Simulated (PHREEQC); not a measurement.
PHREEQC input (ion-association model, phreeqc.dat):

```
SOLUTION 1
  temp 20
  units mg/L
  pH 2.74
  pe 12.7
  Na 1230
  K 1450
  Ca 141
  Mg 115
  Cl 719
  S(6) 4280 as SO4
  Al 6.76
  B 0.71
  Fe(3) 0.886
END
```

Output (species under 1e-12 mol/kgw left out):

```
Initial solution 1.

-----------------------------Solution composition------------------------------

	Elements           Molality       Moles

	Al                2.525e-04   2.525e-04
	B                 6.621e-05   6.621e-05
	Ca                3.546e-03   3.546e-03
	Cl                2.044e-02   2.044e-02
	Fe(3)             1.599e-05   1.599e-05
	K                 3.738e-02   3.738e-02
	Mg                4.768e-03   4.768e-03
	Na                5.393e-02   5.393e-02
	S(6)              4.491e-02   4.491e-02

----------------------------Description of solution----------------------------

                                       pH  =   2.740
                                       pe  =  12.700
    Specific Conductance (µS/cm,  20°C)  = 9087
                        Density (g/cm³)  =   1.00492
                               Volume (L)  =   1.00308
                        Activity of water  =   0.997
                 Ionic strength (mol/kgw)  =   1.344e-01
                       Mass of water (kg)  =   1.000e+00
                 Total alkalinity (eq/kg)  =  -4.636e-03
                       Temperature (°C)  =  20.00
                  Electrical balance (eq)  =   3.085e-03
 Percent error, 100*(Cat-|An|)/(Cat+|An|)  =   1.60
                               Iterations  =   7
                                  Total H  = 1.110172e+02
                                  Total O  = 5.568606e+01

----------------------------Distribution of species----------------------------

                                               Log       Log       Log    mole V
   Species          Molality    Activity  Molality  Activity     Gamma  cm³/mol

   H+              2.234e-03   1.820e-03    -2.651    -2.740    -0.089      0.00
   OH-             5.067e-12   3.752e-12   -11.295   -11.426    -0.131     -3.88
   H2O             5.551e+01   9.973e-01     1.744    -0.001     0.000     18.05
Al            2.525e-04
   AlSO4+          1.691e-04   1.281e-04    -3.772    -3.892    -0.120     (0)
   Al(SO4)2-       5.917e-05   4.485e-05    -4.228    -4.348    -0.120     (0)
   Al+3            2.420e-05   3.820e-06    -4.616    -5.418    -0.802    -40.70
   AlHSO4+2        5.740e-08   1.985e-08    -7.241    -7.702    -0.461     (0)
   AlOH+2          4.217e-08   1.497e-08    -7.375    -7.825    -0.450    -26.88
   Al(OH)2+        5.314e-11   4.101e-11   -10.275   -10.387    -0.112     (0)
B             6.621e-05
   H3BO3           6.621e-05   6.829e-05    -4.179    -4.166     0.013     38.83
   H2BO3-          2.566e-11   1.968e-11   -10.591   -10.706    -0.115     (0)
Ca            3.546e-03
   Ca+2            2.097e-03   7.593e-04    -2.678    -3.120    -0.441    -17.44
   CaSO4           1.428e-03   1.473e-03    -2.845    -2.832     0.013      7.30
   CaHSO4+         2.145e-05   1.645e-05    -4.669    -4.784    -0.115     (0)
Cl            2.044e-02
   Cl-             2.044e-02   1.527e-02    -1.689    -1.816    -0.127     18.21
   FeCl+2          9.240e-08   3.179e-08    -7.034    -7.498    -0.463     (0)
   FeCl2+          3.326e-09   2.547e-09    -8.478    -8.594    -0.116     (0)
   FeCl3           3.770e-12   3.888e-12   -11.424   -11.410     0.013     (0)
Fe(3)         1.599e-05
   FeSO4+          1.175e-05   8.995e-06    -4.930    -5.046    -0.116     (0)
   Fe(SO4)2-       2.851e-06   2.186e-06    -5.545    -5.660    -0.115     (0)
   FeOH+2          6.177e-07   2.125e-07    -6.209    -6.673    -0.463     (0)
   Fe+3            5.134e-07   8.102e-08    -6.290    -7.091    -0.802     (0)
   FeHSO4+2        1.275e-07   4.408e-08    -6.895    -7.356    -0.461     (0)
   FeCl+2          9.240e-08   3.179e-08    -7.034    -7.498    -0.463     (0)
   Fe(OH)2+        4.121e-08   3.180e-08    -7.385    -7.498    -0.112     (0)
   FeCl2+          3.326e-09   2.547e-09    -8.478    -8.594    -0.116     (0)
   Fe2(OH)2+4      1.049e-10   1.500e-12    -9.979   -11.824    -1.845     (0)
   FeCl3           3.770e-12   3.888e-12   -11.424   -11.410     0.013     (0)
   Fe(OH)3         1.744e-12   1.799e-12   -11.758   -11.745     0.013     (0)
K             3.738e-02
   K+              3.493e-02   2.598e-02    -1.457    -1.585    -0.129      9.10
   KSO4-           2.452e-03   1.893e-03    -2.610    -2.723    -0.112     34.26
Mg            4.768e-03
   Mg+2            2.564e-03   9.755e-04    -2.591    -3.011    -0.420    -20.89
   MgSO4           2.204e-03   2.273e-03    -2.657    -2.643     0.013      5.63
   MgOH+           1.559e-12   1.226e-12   -11.807   -11.911    -0.104     (0)
Na            5.393e-02
   Na+             5.113e-02   3.938e-02    -1.291    -1.405    -0.113     -1.30
   NaSO4-          2.805e-03   2.165e-03    -2.552    -2.664    -0.112     16.87
S(6)          4.491e-02
   SO4-2           3.335e-02   1.133e-02    -1.477    -1.946    -0.469     15.00
   NaSO4-          2.805e-03   2.165e-03    -2.552    -2.664    -0.112     16.87
   KSO4-           2.452e-03   1.893e-03    -2.610    -2.723    -0.112     34.26
   HSO4-           2.349e-03   1.802e-03    -2.629    -2.744    -0.115     40.20
   MgSO4           2.204e-03   2.273e-03    -2.657    -2.643     0.013      5.63
   CaSO4           1.428e-03   1.473e-03    -2.845    -2.832     0.013      7.30
   AlSO4+          1.691e-04   1.281e-04    -3.772    -3.892    -0.120     (0)
   Al(SO4)2-       5.917e-05   4.485e-05    -4.228    -4.348    -0.120     (0)
   CaHSO4+         2.145e-05   1.645e-05    -4.669    -4.784    -0.115     (0)
   FeSO4+          1.175e-05   8.995e-06    -4.930    -5.046    -0.116     (0)
   Fe(SO4)2-       2.851e-06   2.186e-06    -5.545    -5.660    -0.115     (0)
   FeHSO4+2        1.275e-07   4.408e-08    -6.895    -7.356    -0.461     (0)
   AlHSO4+2        5.740e-08   1.985e-08    -7.241    -7.702    -0.461     (0)

------------------------------Saturation indices-------------------------------

  Phase               SI** log IAP   log K(293 K,   1 atm)

  Al(OH)3(a)       -8.33      2.80   11.13  Al(OH)3
  Alunite          -4.53     -5.30   -0.77  KAl3(SO4)2(OH)6
  Fe(OH)3(a)       -3.77      1.13    4.89  Fe(OH)3
  Gibbsite         -5.60      2.80    8.40  Al(OH)3
  Goethite          1.95      1.13   -0.82  FeOOH
  Gypsum           -0.49     -5.07   -4.58  CaSO4:2H2O
  H2(g)           -30.92    -34.01   -3.09  H2
  H2O(g)           -1.63     -0.00    1.63  H2O
  Halite           -4.79     -3.22    1.57  NaCl
  Hematite          5.88      2.25   -3.62  Fe2O3
  Jarosite-K       -1.50    -10.32   -8.82  KFe3(SO4)2(OH)6
  O2(g)           -23.15    -26.01   -2.85  O2
  Sylvite          -4.28     -3.40    0.87  KCl

**For a gas, SI = log10(fugacity). Fugacity = pressure * phi / 1 atm.
  For ideal gases, phi = 1.
```

This is a speciation only: nothing precipitates in the calculation. The solution is supersaturated, for example in Hematite (slow to form), Goethite (slow to form), so a real one may precipitate; this is no full list. Species that the database lacks are ignored. Rows of some solids may be left out of the saturation table.
